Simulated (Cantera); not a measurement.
Charge: 1 mol CH₃OH, 43 mol H₂, equilibrated at 4100 Pa.

Equilibrium computed with Cantera from the NASA thermochemical tables; the gas is ideal and each condensed phase is pure. Candidate condensed phases: C, C₆H₆, C₇H₈, C₈H₁₈, H₂O; 110 gas species. The numbers say what is thermodynamically allowed, not how fast it happens. All values below are at 1877 °C.

Base state: H₂ 0.958, CO 0.0215, H 0.0204 (mole fractions); condensed: gas only.

### Question
What changes in the equilibrium state with this change: 1.9 mol NH₃ added?

### Answer
```
species   before    after
-------  -------  -------
H₂         0.958    0.941
H         0.0204   0.0202
CO        0.0215   0.0199
N₂             0   0.0189
HCN            0  1.28e-5
H₂O      2.42e-6  1.37e-5
```
